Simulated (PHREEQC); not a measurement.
PHREEQC input (Pitzer model, pitzer.dat):

```
SOLUTION 1
  temp 5
  units mol/kgw
  pH 7 charge
  Cl 0.63
  K 0.63
END
```

Output:

```
Initial solution 1.

-----------------------------Solution composition------------------------------

	Elements           Molality       Moles

	Cl                6.300e-01   6.300e-01
	K                 6.300e-01   6.300e-01

----------------------------Description of solution----------------------------

                                       pH  =   7.343      Charge balance
                                       pe  =   4.000
    Specific Conductance (µS/cm,   5°C)  = 38389
                        Density (g/cm³)  =   1.02981
                               Volume (L)  =   1.01666
                        Activity of water  =   0.980
                 Ionic strength (mol/kgw)  =   6.300e-01
                       Mass of water (kg)  =   1.000e+00
                 Total alkalinity (eq/kg)  =   1.398e-15
                       Temperature (°C)  =   5.00
                  Electrical balance (eq)  =  -9.433e-12
 Percent error, 100*(Cat-|An|)/(Cat+|An|)  =  -0.00
                               Iterations  =   6
                         Gamma iterations  =   3
                      Osmotic coefficient  =   0.89093
                         Density of water  =   0.99996
                                  Total H  = 1.110124e+02
                                  Total O  = 5.550622e+01

----------------------------Distribution of species----------------------------

                                                    MacInnes  MacInnes
                                MacInnes       Log       Log       Log    mole V
   Species          Molality    Activity  Molality  Activity     Gamma  cm³/mol

   OH-             5.689e-08   4.025e-08    -7.245    -7.395    -0.150     -4.23
   H+              5.689e-08   4.538e-08    -7.245    -7.343    -0.098      0.00
   H2O             5.551e+01   9.800e-01     1.744    -0.009     0.000     18.02
Cl            6.300e-01
   Cl-             6.300e-01   3.947e-01    -0.201    -0.404    -0.203     17.61
K             6.300e-01
   K+              6.300e-01   3.947e-01    -0.201    -0.404    -0.203      8.78

------------------------------Saturation indices-------------------------------

  Phase               SI** log IAP   log K(278 K,   1 atm)

  H2O(g)           -2.07     -0.01    2.06  H2O
  Sylvite          -1.45     -0.81    0.64  KCl

**For a gas, SI = log10(fugacity). Fugacity = pressure * phi / 1 atm.
  For ideal gases, phi = 1.
```

Precipitation was switched off in this run. Species that the database lacks are ignored. At this temperature some constants are extrapolated from 25 °C, and those without enthalpy data are left unchanged. Rows of some solids may be left out of the saturation table. The pe isn't typed and stays at its default of 4, so the indices of metals, sulfur and redox gases mean little. Solids whose constants lack an enthalpy keep their 25 °C log K in the table.
